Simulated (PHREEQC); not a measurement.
Part of a PHREEQC output (ion-association model, phreeqc.dat) (species under 1e-09 mol/kgw left out):

```
Initial solution 1.

-----------------------------Solution composition------------------------------

	Elements           Molality       Moles

	Cl                1.400e-01   1.400e-01
	F                 2.600e-03   2.600e-03
	K                 1.432e-01   1.432e-01
	Na                2.600e-03   2.600e-03
	P                 3.200e-03   3.200e-03

----------------------------Description of solution----------------------------

                                       pH  =   4.972      Charge balance
                                       pe  =   4.000
    Specific Conductance (µS/cm,  25°C)  = 17494
                        Density (g/cm³)  =   1.00398
                               Volume (L)  =   1.00697
                        Activity of water  =   0.995
                 Ionic strength (mol/kgw)  =   1.458e-01
                       Mass of water (kg)  =   1.000e+00
                 Total alkalinity (eq/kg)  =  -1.709e-17
                       Temperature (°C)  =  25.00
                  Electrical balance (eq)  =   1.957e-18
 Percent error, 100*(Cat-|An|)/(Cat+|An|)  =   0.00
                               Iterations  =   9
                                  Total H  = 1.110188e+02
                                  Total O  = 5.551902e+01

----------------------------Distribution of species----------------------------

                                               Log       Log       Log    mole V
   Species          Molality    Activity  Molality  Activity     Gamma  cm³/mol

   H+              1.315e-05   1.066e-05    -4.881    -4.972    -0.091      0.00
   OH-             1.291e-09   9.452e-10    -8.889    -9.024    -0.135     -3.62
   H2O             5.551e+01   9.950e-01     1.744    -0.002     0.000     18.07
Cl            1.400e-01
   Cl-             1.400e-01   1.035e-01    -0.854    -0.985    -0.131     18.40
F             2.600e-03
   F-              2.568e-03   1.881e-03    -2.590    -2.726    -0.135     -0.99
   HF              2.906e-05   3.005e-05    -4.537    -4.522     0.015     12.50
   NaF             2.077e-06   2.148e-06    -5.683    -5.668     0.015      7.26
   HF2-            2.850e-07   2.168e-07    -6.545    -6.664    -0.119     22.39
K             1.432e-01
   K+              1.432e-01   1.054e-01    -0.844    -0.977    -0.133      9.29
   KHPO4-          3.772e-06   2.887e-06    -5.423    -5.540    -0.116     38.61
Na            2.600e-03
   Na+             2.598e-03   1.985e-03    -2.585    -2.702    -0.117     -1.01
   NaF             2.077e-06   2.148e-06    -5.683    -5.668     0.015      7.26
   NaHPO4-         7.104e-08   5.437e-08    -7.148    -7.265    -0.116     43.99
P             3.200e-03
   H2PO4-          3.150e-03   2.411e-03    -2.502    -2.618    -0.116     33.70
   HPO4-2          4.231e-05   1.405e-05    -4.374    -4.852    -0.479      8.03
   KHPO4-          3.772e-06   2.887e-06    -5.423    -5.540    -0.116     38.61
   H3PO4           3.658e-06   3.782e-06    -5.437    -5.422     0.015     47.41
   NaHPO4-         7.104e-08   5.437e-08    -7.148    -7.265    -0.116     43.99

------------------------------Saturation indices-------------------------------

  Phase               SI** log IAP   log K(298 K,   1 atm)

  H2(g)           -17.99    -21.09   -3.10  H2
  H2O(g)           -1.50     -0.00    1.50  H2O
  Halite           -5.26     -3.69    1.57  NaCl
  O2(g)           -47.30    -50.19   -2.89  O2
  Sylvite          -2.86     -1.96    0.90  KCl

**For a gas, SI = log10(fugacity). Fugacity = pressure * phi / 1 atm.
  For ideal gases, phi = 1.
```

### Question
What share of the F does its main species hold, and what mean charge does dissolved F carry?

### Answer
F- holds 99 % of the F; over all its species the charge per F is -0.99.

No solid was allowed to form. Rows of some solids may be left out of the saturation table. The pe isn't typed and stays at its default of 4, so the indices of metals, sulfur and redox gases mean little.
